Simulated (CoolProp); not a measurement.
A single-stage vapour-compression cycle with the fluid: evaporating at 223.15 K (dew point), condensing at 289.15 K (bubble point), superheat 10 K, subcooling 2 K, compressor efficiency 0.6, no pressure losses. The same conditions are run with several fluids, on thermodynamics alone (safety and materials aside).

Values from CoolProp's reference Helmholtz-energy equation of state of each fluid (R22: Kamei 1995; propylene: Lemmon 2013; 1-butene: Lemmon 2005; R507A: Lemmon 2003; R115: Lemmon 2016; R227EA: Lemmon 2016). Blends and air are pseudo-pure fits.

```tsv
fluid	cooling COP	pressure ratio	discharge temperature (K)	refrigerating effect (kJ/kg)	volumetric capacity (kJ/m³)
R22	1.54	12.6	405.5	173	508
propylene	1.53	10.1	369.5	305	618
1-butene	1.61	18.0	362.3	307	112
R507A	1.43	11.6	344.2	122	557
R115	1.37	11.6	319.1	72.7	362
R227EA	1.40	18.9	316.5	83.1	133
```
